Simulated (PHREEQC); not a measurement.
A solution holds 2.6 mmol/kgw CdCl2, 0.052 mmol/kgw ZnBr2 and 0.048 mmol/kgw NaF, at 84 °C. Closed to the air; pH follows from the charge balance.

Model: ion-association model, wateq4f.dat, run in PHREEQC.

Question: Give the saturation index SI = log(IAP/K) of CdOHCl (CdOHCl), Zincite(c) (ZnO), before anything precipitates. Which could form?

Answer: CdOHCl -2.27; Zincite(c) -1.73. All of them are undersaturated. (pH 5.62.)

At this temperature some constants are extrapolated from 25 °C, and those without enthalpy data are left unchanged.
